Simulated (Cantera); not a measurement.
A closed system holds: 1 mol CH3OH, 0.24 mol O2, 0.48 mol N2, held at 14.0 mbar.

Cantera equilibrium calculation (NASA polynomials, part measured and part estimated; ideal gas, pure solids and liquids). Candidate condensed phases: C, C6H6, C7H8, C8H18, H2O; 136 gas species. Kinetics and transport are ignored. All values below are at 1052 °C.

Base state: H2 0.468, CO 0.256, N2 0.138, H2O 0.107, CO2 0.0313 (mole fractions); condensed: gas only.

### Question
What changes in the equilibrium state with this change: CH3OH replaced by C2H6?

### Answer
| species | before | after |
|---|---|---|
| H2 | 0.468 | 0.757 |
| CO | 0.256 | 0.121 |
| N2 | 0.138 | 0.121 |
| H2O | 0.107 | 9.25e-6 |
| CO2 | 0.0313 | 7.94e-7 |
| CH4 | 2.33e-9 | 5.39e-5 |
| HCN | 7.50e-9 | 7.90e-5 |
| H | 9.46e-6 | 1.20e-5 |
| C(graphite), mol | 0 | 1.52 |

### Question
What changes in the equilibrium state with this change: CH3OH replaced by C2H4?

### Answer
```
species            before    after
----------------  -------  -------
H2                  0.468    0.676
CO                  0.256    0.162
N2                  0.138    0.162
H2O                 0.107  1.10e-5
CO2                0.0313  1.42e-6
CH4               2.33e-9  4.29e-5
HCN               7.50e-9  8.63e-5
H                 9.46e-6  1.14e-5
C(graphite), mol        0     1.52
```
